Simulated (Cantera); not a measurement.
# Reactions in the system Cs-H-O

Cantera with NASA thermochemical tables; ideal gases at 1 bar, condensed phases pure. Values are per mole of reaction as written; species without (g) are pure solids or liquids, kept so even where they would boil at 1 bar.

2 CsOH ⇌ 2 Cs(g) + H2O2(g)

```tsv
T (K)	ΔH° (kJ)	ΔS° (J/K)	ΔG° (kJ)	log10 K	condensed phases
300	850.0	387.9	733.7	-127.74	CsOH(s)
1098	775.4	258.9	491.1	-23.36	CsOH(l)
1123	774.0	257.6	484.7	-22.54	CsOH(l)
1148	772.5	256.3	478.3	-21.76	CsOH(l)
1173	771.1	255.1	471.9	-21.01	CsOH(l)
1198	769.7	253.9	465.5	-20.30	CsOH(l)
1223	768.3	252.7	459.2	-19.61	CsOH(l)
```
